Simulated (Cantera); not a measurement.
Cantera run, input and output.

```python
import numpy as np
import cantera as ct

gas = ct.Solution("gri30.yaml")
gas.TPX = 1550, 280000, {'C2H4': 0.0038, 'O2': 0.022, 'N2': 1}
reactor = ct.IdealGasConstPressureReactor(gas, energy="off", clone=False)
net = ct.ReactorNet([reactor])
net.rtol, net.atol = 1e-08, 1e-18
show = ['C2H4', 'O2', 'CH2', 'O', 'NO2', 'NO', 'HCN']
times = np.geomspace(4e-05, 7, 12)

steps = ct.SolutionArray(gas, extra=["t"])
rows = []
print(f"{'t/s':>10s}{'T/K':>9s}{'P/Pa':>11s}" + "".join(f"{s:>11s}" for s in show))
for t in times:
    while net.time < t:
        t_next = net.step()
        steps.append(gas.state, t=t_next)
    rows.append([np.interp(t, steps.t, y) for y in (steps.T, steps.P, *steps(*show).X.T)])
    print(f"{t:10.3e}{rows[-1][0]:9.1f}{rows[-1][1]:11.4g}" + "".join(f"{x:11.3e}" for x in rows[-1][2:]))
rate = np.gradient(steps.T, steps.t)
print("integrator steps:", len(steps.t))
if steps.T.max() > steps.T[0] + 200:
    print(f"time of steepest temperature rise: {steps.t[rate.argmax()]:.4e} s")
gas.TPX = 1550, 280000, {'C2H4': 0.0038, 'O2': 0.022, 'N2': 1}
gas.equilibrate("TP")
print(f"equilibrium (TP): T = {gas.T:.1f} K  " + "  ".join(f"{s} {gas[s].X[0]:.3e}" for s in show))
```

Output:

```
       t/s      T/K       P/Pa       C2H4         O2        CH2          O        NO2         NO        HCN
 4.000e-05   1550.0    2.8e+05  3.645e-03  2.140e-02  2.479e-08  5.740e-06  4.893e-15  6.410e-12  4.702e-12
 1.199e-04   1550.0    2.8e+05  3.306e-12  1.257e-02  1.823e-10  1.330e-03  2.702e-09  2.508e-06  2.274e-07
 3.592e-04   1550.0    2.8e+05  8.308e-22  1.126e-02  2.385e-17  5.727e-04  7.187e-09  4.641e-06  2.409e-10
 1.076e-03   1550.0    2.8e+05  3.289e-20  1.056e-02  8.001e-20  1.404e-04  1.639e-08  5.387e-06  3.152e-13
 3.226e-03   1550.0    2.8e+05 -1.796e-31  1.035e-02 -8.950e-21  2.594e-05  3.120e-08  5.633e-06  6.716e-15
 9.666e-03   1550.0    2.8e+05  4.490e-30  1.033e-02  3.654e-20  4.515e-06  3.026e-08  5.724e-06  7.939e-16
 2.897e-02   1550.0    2.8e+05  6.690e-32  1.033e-02 -3.791e-22  1.020e-06  1.535e-08  5.760e-06  1.068e-16
 8.680e-02   1550.0    2.8e+05 -2.402e-30  1.033e-02  3.744e-23  5.009e-07  1.013e-08  5.771e-06  1.084e-17
 2.601e-01   1550.0    2.8e+05  6.627e-33  1.033e-02 -3.044e-27  4.783e-07  9.888e-09  5.783e-06  2.443e-18
 7.795e-01   1550.0    2.8e+05  2.493e-37  1.033e-02  2.100e-29  4.783e-07  9.945e-09  5.817e-06  2.850e-19
 2.336e+00   1550.0    2.8e+05  8.505e-42  1.033e-02  4.251e-30  4.783e-07  1.012e-08  5.918e-06  1.799e-19
 7.000e+00   1550.0    2.8e+05 -1.187e-42  1.033e-02 -9.767e-31  4.783e-07  1.064e-08  6.221e-06  1.809e-19
integrator steps: 1967
equilibrium (TP): T = 1550.0 K  C2H4 2.086e-46  O2 1.014e-02  CH2 1.870e-31  O 4.739e-07  NO2 6.450e-07  NO 3.807e-04  HCN 2.638e-20
```

Detailed kinetics in Cantera: GRI-Mech 3.0 (53 species, 325 reactions). GRI-Mech 3.0 was tuned for natural gas; its chemistry of ethylene as a main component is partial and can be far from experiment.
